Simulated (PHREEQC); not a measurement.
PHREEQC input (ion-association model, phreeqc.dat):

```
SOLUTION 1
  temp 90
  units mol/kgw
  pH 7 charge
  Cl 0.120068
  S(6) 0.25
  Cu(2) 0.250034
  C(4) 1 CO2(g) -3.5
END
```

Output (species under 1e-12 mol/kgw left out):

```
Initial solution 1.

-----------------------------Solution composition------------------------------

	Elements           Molality       Moles

	C(4)              3.226e-06   3.226e-06  Equilibrium with CO2(g)
	Cl                1.201e-01   1.201e-01
	Cu(2)             2.500e-01   2.500e-01
	S(6)              2.500e-01   2.500e-01

----------------------------Description of solution----------------------------

                                       pH  =   1.935      Charge balance
                                       pe  =   4.000
    Specific Conductance (µS/cm,  90°C)  = 61282
                        Density (g/cm³)  =   1.00346
                               Volume (L)  =   1.04069
                        Activity of water  =   0.991
                 Ionic strength (mol/kgw)  =   4.899e-01
                       Mass of water (kg)  =   1.000e+00
                 Total alkalinity (eq/kg)  =  -1.200e-01
                       Total CO2 (mol/kg)  =   3.226e-06
                       Temperature (°C)  =  90.00
                  Electrical balance (eq)  =   1.110e-16
 Percent error, 100*(Cat-|An|)/(Cat+|An|)  =   0.00
                               Iterations  =  10
                                  Total H  = 1.111324e+02
                                  Total O  = 5.650622e+01

----------------------------Distribution of species----------------------------

                                               Log       Log       Log    mole V
   Species          Molality    Activity  Molality  Activity     Gamma  cm³/mol

   H+              1.569e-02   1.162e-02    -1.804    -1.935    -0.130      0.00
   OH-             5.617e-11   3.358e-11   -10.250   -10.474    -0.223     -3.47
   H2O             5.551e+01   9.915e-01     1.744    -0.004     0.000     18.66
C(4)          3.226e-06
   CO2             3.223e-06   3.608e-06    -5.492    -5.443     0.049     38.10
   CuHCO3+         2.273e-09   1.591e-09    -8.643    -8.798    -0.155     (0)
   HCO3-           1.947e-10   1.289e-10    -9.711    -9.890    -0.179     27.11
Cl            1.201e-01
   Cl-             6.197e-02   3.809e-02    -1.208    -1.419    -0.211     17.94
   CuCl+           5.585e-02   3.445e-02    -1.253    -1.463    -0.210     -6.19
   CuCl2           1.121e-03   1.255e-03    -2.950    -2.901     0.049     70.03
   CuCl3-          7.079e-07   4.367e-07    -6.150    -6.360    -0.210     (0)
   CuCl4-2         1.605e-09   2.868e-10    -8.794    -9.542    -0.748     (0)
Cu(2)         2.500e-01
   Cu+2            1.164e-01   2.463e-02    -0.934    -1.608    -0.675    -26.80
   CuSO4           7.663e-02   8.578e-02    -1.116    -1.067     0.049     17.28
   CuCl+           5.585e-02   3.445e-02    -1.253    -1.463    -0.210     -6.19
   CuCl2           1.121e-03   1.255e-03    -2.950    -2.901     0.049     70.03
   CuCl3-          7.079e-07   4.367e-07    -6.150    -6.360    -0.210     (0)
   Cu2(OH)2+2      1.610e-07   3.864e-08    -6.793    -7.413    -0.620     (0)
   CuOH+           3.406e-08   2.101e-08    -7.468    -7.678    -0.210     (0)
   CuHCO3+         2.273e-09   1.591e-09    -8.643    -8.798    -0.155     (0)
   CuCl4-2         1.605e-09   2.868e-10    -8.794    -9.542    -0.748     (0)
   Cu(OH)2         3.345e-12   3.744e-12   -11.476   -11.427     0.049     (0)
S(6)          2.500e-01
   HSO4-           1.043e-01   7.301e-02    -0.982    -1.137    -0.155     42.16
   CuSO4           7.663e-02   8.578e-02    -1.116    -1.067     0.049     17.28
   SO4-2           6.906e-02   1.180e-02    -1.161    -1.928    -0.767     18.81

------------------------------Saturation indices-------------------------------

  Phase               SI** log IAP   log K(363 K,   1 atm)

  CO2(g)           -3.50     -5.44   -1.94  CO2	 Pressure   0.0 atm, phi 1.000
  H2(g)           -12.13    -15.25   -3.12  H2
  H2O(g)           -0.17     -0.00    0.16  H2O
  O2(g)           -41.55    -44.66   -3.11  O2

**For a gas, SI = log10(fugacity). Fugacity = pressure * phi / 1 atm.
  For ideal gases, phi = 1.
```

No solid was allowed to form. At this temperature some constants are extrapolated from 25 °C, and those without enthalpy data are left unchanged. Rows of some solids may be left out of the saturation table. The pe isn't typed and stays at its default of 4, so the indices of metals, sulfur and redox gases mean little. The printed conductance leaves out ions that have no diffusion coefficient in the database. Solids whose constants lack an enthalpy keep their 25 °C log K in the table.
